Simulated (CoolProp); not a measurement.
The fluid at 293.15 K and 0.166 MPa expands adiabatically to 0.0674 MPa with isentropic efficiency 0.8. The same conditions are run with several fluids, on thermodynamics alone (safety and materials aside).

Computed with CoolProp (reference Helmholtz-energy equation of state of each fluid (isobutene: Lemmon 2005; CF4 (R14): Platzer 1990; R1123: Akasaka 2020; R13: Platzer 1990; ethane: Bücker 2006)). The equations of Platzer and Polt are older, rougher fits.

```tsv
fluid	work (kJ/kg)	final temperature (K)	final density (kg/m³)
isobutene	28.8	271.7	1.72
CF4 (R14)	18.6	264.6	2.71
R1123	19.9	267.4	2.51
R13	15.7	266.8	3.20
ethane	53.7	259.9	0.945
```
